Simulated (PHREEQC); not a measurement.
Geothermal or formation water (model solution)

A made-up water analysis in mg/kgw, 55 °C, pH 7.38, pe 11.2:

| constituent | mg/kgw |
|---|---|
| Na | 494 |
| K | 1440 |
| Ca | 164 |
| Mg | 115 |
| Cl | 546 |
| S(6) as SO4 | 2260 |
| Alkalinity as HCO3 | 838 |
| N(5) as NO3 | 40.2 |
| Cd | 50.6 |
| B | 10 |
| Pb | 3.95 |

Valence states are taken as typed.

Computed with PHREEQC (ion-association model, phreeqc.dat).

Give the saturation index SI = log(IAP/K) of Gypsum (CaSO4:2H2O), Anglesite (PbSO4), before anything precipitates. Which could form?

Gypsum -0.58; Anglesite -1.82. All of them are undersaturated. (pH 7.38.)

Away from 25 °C the constants follow the database's enthalpies or fits; those with neither stay at their 25 °C values.

A positive SI says that a solid can form, not how fast.
